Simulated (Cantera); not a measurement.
A closed system holds: 1 mol SiC, a varied amount of N₂O, 1 mol H₂, equilibrated at 0.200 Pa.

Method: chemical equilibrium by Gibbs-energy minimisation in Cantera with the NASA 1993 tables (ideal gas, pure condensed phases). Candidate condensed phases: C, C₆H₆, C₇H₈, C₈H₁₈, H₂O, Si, SiC, SiO₂, Si₂N₂O, Si₃N₄; 151 gas species. Mutual solubility and eutectic melting of coexisting phases are not modelled. The tables hold silica as quartz up to 1696 K and as liquid above; real silica turns to tridymite and cristobalite and melts near 1996 K. Rates play no part.

Stable condensed phases, one row left out:

```
T in K \ n(N₂O) in mol
         0.17 0.22 0.29 0.38  0.5 0.65 0.86  1.1  1.5  1.9
   2150     A    A    A    A    A    A    B    B    B    B
   2050     A    A    A    A    A    A    A    B    B    B
   1950     A    A    A    A    A    A    A    B    B    B
   1850     C    C    C    C    C    C    C    B    B    B
   1650     C    C    C    C    C    C    C    C    C    B
   1550     C    C    C    C    C    C    C    C    C    C
   1450     C    C    C    C    C    C    C    C    C    C
   1350     C    C    C    C    C    C    C    D    D    E
   1250     D    D    D    D    D    D    D    D    D    F
   1150     D    D    D    D    D    G    G    H    E    F
```

A: C; B: gas only; C: SiC; D: SiC + Si₂N₂O; E: Si₂N₂O; F: SiO₂ + Si₂N₂O; G: C + SiC + Si₂N₂O; H: C + Si₂N₂O.

Task: Give the row for 1750 K.

Result: 0.17: SiC; 0.22: SiC; 0.29: SiC; 0.38: SiC; 0.5: SiC; 0.65: SiC; 0.86: SiC; 1.1: SiC; 1.5: gas only; 1.9: gas only.
